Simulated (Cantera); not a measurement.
A Cantera script and its output.

```python
import numpy as np
import cantera as ct

gas = ct.Solution("gri30.yaml")
gas.TPX = 1400, 12000, {'CH4': 1, 'CO2': 0.34, 'H2': 0.67, 'N2': 0.0022}
reactor = ct.IdealGasConstPressureReactor(gas, energy="off", clone=False)
net = ct.ReactorNet([reactor])
net.rtol, net.atol = 1e-08, 1e-18
show = ['CH4', 'CO2', 'H2', 'C2H6', 'CH3', 'H2O2']
times = np.geomspace(0.0006, 40, 12)

steps = ct.SolutionArray(gas, extra=["t"])
rows = []
print(f"{'t/s':>10s}{'T/K':>9s}{'P/Pa':>11s}" + "".join(f"{s:>11s}" for s in show))
for t in times:
    while net.time < t:
        t_next = net.step()
        steps.append(gas.state, t=t_next)
    rows.append([np.interp(t, steps.t, y) for y in (steps.T, steps.P, *steps(*show).X.T)])
    print(f"{t:10.3e}{rows[-1][0]:9.1f}{rows[-1][1]:11.4g}" + "".join(f"{x:11.3e}" for x in rows[-1][2:]))
rate = np.gradient(steps.T, steps.t)
print("integrator steps:", len(steps.t))
if steps.T.max() > steps.T[0] + 200:
    print(f"time of steepest temperature rise: {steps.t[rate.argmax()]:.4e} s")
gas.TPX = 1400, 12000, {'CH4': 1, 'CO2': 0.34, 'H2': 0.67, 'N2': 0.0022}
gas.equilibrate("TP")
print(f"equilibrium (TP): T = {gas.T:.1f} K  " + "  ".join(f"{s} {gas[s].X[0]:.3e}" for s in show))
```

Result:

```
       t/s      T/K       P/Pa        CH4        CO2         H2       C2H6        CH3       H2O2
 6.000e-04   1400.0    1.2e+04  4.970e-01  1.690e-01  3.330e-01  9.070e-09  5.545e-06  1.739e-19
 1.647e-03   1400.0    1.2e+04  4.969e-01  1.690e-01  3.330e-01  1.797e-07  1.492e-05  7.290e-19
 4.521e-03   1400.0    1.2e+04  4.969e-01  1.690e-01  3.330e-01  3.007e-06  3.585e-05  2.056e-18
 1.241e-02   1400.0    1.2e+04  4.968e-01  1.689e-01  3.330e-01  2.606e-05  5.941e-05  3.805e-18
 3.406e-02   1400.0    1.2e+04  4.965e-01  1.688e-01  3.330e-01  9.008e-05  7.754e-05  5.467e-18
 9.351e-02   1400.0    1.2e+04  4.956e-01  1.683e-01  3.332e-01  1.580e-04  9.207e-05  7.585e-18
 2.567e-01   1400.0    1.2e+04  4.926e-01  1.667e-01  3.340e-01  1.696e-04  9.420e-05  8.675e-18
 7.045e-01   1400.0    1.2e+04  4.840e-01  1.623e-01  3.369e-01  1.653e-04  9.302e-05  1.198e-17
 1.934e+00   1400.0    1.2e+04  4.607e-01  1.502e-01  3.456e-01  1.524e-04  8.959e-05  2.329e-17
 5.309e+00   1400.0    1.2e+04  4.051e-01  1.210e-01  3.660e-01  1.237e-04  8.135e-05  6.793e-17
 1.457e+01   1400.0    1.2e+04  2.969e-01  6.557e-02  4.073e-01  7.603e-05  6.488e-05  2.350e-16
 4.000e+01   1400.0    1.2e+04  1.566e-01  1.733e-02  4.871e-01  2.940e-05  4.111e-05  5.231e-16
integrator steps: 777
equilibrium (TP): T = 1400.0 K  CH4 4.713e-02  CO2 4.369e-08  H2 6.588e-01  C2H6 7.496e-06  CH3 1.642e-05  H2O2 6.613e-27
```

Cantera simulation using GRI-Mech 3.0 (53 species, 325 reactions); the numbers are that mechanism's predictions, not measurements. GRI-Mech 3.0 stops at C3 and has no aromatics, soot or wall deposition, so with more carbon than oxygen in the feed, carbon stays in small species such as C2H2 where larger ones or solid carbon would form.
